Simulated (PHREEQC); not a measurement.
Part of a PHREEQC output (ion-association model, phreeqc.dat) (species under 1e-09 mol/kgw left out):

```
Initial solution 1.

-----------------------------Solution composition------------------------------

	Elements           Molality       Moles

	Cl                1.200e-03   1.200e-03
	Cu(2)             8.200e-03   8.200e-03
	N(5)              1.640e-02   1.640e-02
	Na                1.680e-02   1.680e-02
	S(6)              8.400e-03   8.400e-03

----------------------------Description of solution----------------------------

                                       pH  =   3.120      Charge balance
                                       pe  =   4.000
    Specific Conductance (µS/cm,  35°C)  = 4184
                        Density (g/cm³)  =   0.99631
                               Volume (L)  =   1.00649
                        Activity of water  =   0.999
                 Ionic strength (mol/kgw)  =   4.219e-02
                       Mass of water (kg)  =   1.000e+00
                 Total alkalinity (eq/kg)  =  -1.200e-03
                       Temperature (°C)  =  35.00
                  Electrical balance (eq)  =   2.140e-12
 Percent error, 100*(Cat-|An|)/(Cat+|An|)  =   0.00
                               Iterations  =   8
                                  Total H  = 1.110136e+02
                                  Total O  = 5.558902e+01

----------------------------Distribution of species----------------------------

                                               Log       Log       Log    mole V
   Species          Molality    Activity  Molality  Activity     Gamma  cm³/mol

   H+              8.835e-04   7.586e-04    -3.054    -3.120    -0.066      0.00
   H2O             5.551e+01   9.992e-01     1.744    -0.000     0.000     18.12
Cl            1.200e-03
   Cl-             1.184e-03   9.739e-04    -2.927    -3.011    -0.085     18.43
   CuCl+           1.594e-05   1.314e-05    -4.798    -4.882    -0.084     -1.43
   CuCl2           7.554e-09   7.628e-09    -8.122    -8.118     0.004     41.14
Cu(2)         8.200e-03
   Cu+2            6.273e-03   3.121e-03    -2.203    -2.506    -0.303    -26.26
   CuSO4           1.911e-03   1.930e-03    -2.719    -2.714     0.004     14.18
   CuCl+           1.594e-05   1.314e-05    -4.798    -4.882    -0.084     -1.43
   CuOH+           4.986e-08   4.110e-08    -7.302    -7.386    -0.084     (0)
   CuCl2           7.554e-09   7.628e-09    -8.122    -8.118     0.004     41.14
   Cu2(OH)2+2      4.108e-09   1.932e-09    -8.386    -8.714    -0.328     (0)
N(5)          1.640e-02
   NO3-            1.640e-02   1.337e-02    -1.785    -1.874    -0.089     30.48
Na            1.680e-02
   Na+             1.655e-02   1.376e-02    -1.781    -1.861    -0.080     -0.78
   NaSO4-          2.487e-04   2.078e-04    -3.604    -3.682    -0.078     14.91
S(6)          8.400e-03
   SO4-2           5.923e-03   2.833e-03    -2.227    -2.548    -0.320     16.20
   CuSO4           1.911e-03   1.930e-03    -2.719    -2.714     0.004     14.18
   HSO4-           3.165e-04   2.621e-04    -3.500    -3.581    -0.082     40.99
   NaSO4-          2.487e-04   2.078e-04    -3.604    -3.682    -0.078     14.91

------------------------------Saturation indices-------------------------------

  Phase               SI** log IAP   log K(308 K,   1 atm)

  H2(g)           -14.31    -17.43   -3.12  H2
  H2O(g)           -1.26     -0.00    1.26  H2O
  Halite           -6.45     -4.87    1.58  NaCl
  O2(g)           -51.44    -54.39   -2.96  O2

**For a gas, SI = log10(fugacity). Fugacity = pressure * phi / 1 atm.
  For ideal gases, phi = 1.
```

### Question
What share of the S does its main species hold, and what mean charge does dissolved S carry?

### Answer
SO4-2 holds 71 % of the S; over all its species the charge per S is -1.48.

Precipitation was switched off in this run. Rows of some solids may be left out of the saturation table. The pe isn't typed and stays at its default of 4, so the indices of metals, sulfur and redox gases mean little. Solids whose constants lack an enthalpy keep their 25 °C log K in the table.
